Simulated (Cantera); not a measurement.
A closed system holds: 1 mol SiC, 0.2 mol CO2, 1.5 mol N2, held at 827 °C and 93.0 Pa.

These are equilibrium values from Cantera (NASA tables, ideal gas, pure condensed phases), not measurements of a reactor. Candidate condensed phases: C, Si, SiC, SiO2, Si2N2O, Si3N4; 34 gas species. N2 is the only nitrogen source here; it is nearly inert below about 1500 K, so the nitride shown seldom forms there in practice. Mutual solubility and eutectic melting of coexisting phases are not modelled. Equilibrium is a limit: real reactors are often held back by kinetics, nucleation or transport.

Base state: N2 1.000 (mole fractions); condensed: C(graphite) + Si2N2O(s) + Si3N4(s).

Question: What changes in the equilibrium state with this change: temperature from 827 °C to 1675 °C?

Answer: 
```tsv
species	before	after
N2	1.000	0.784
CO	6.43e-7	0.160
SiO	<1e-9	0.0487
Si	<1e-9	0.00683
Si2C	<1e-9	0.000149
C(graphite), mol	1.20	0
Si2N2O(s), mol	0.400	0
Si3N4(s), mol	0.0667	0
SiC(s), mol	0	0.893
```
The tables' values for SiN are old estimates; treat these amounts as uncertain.
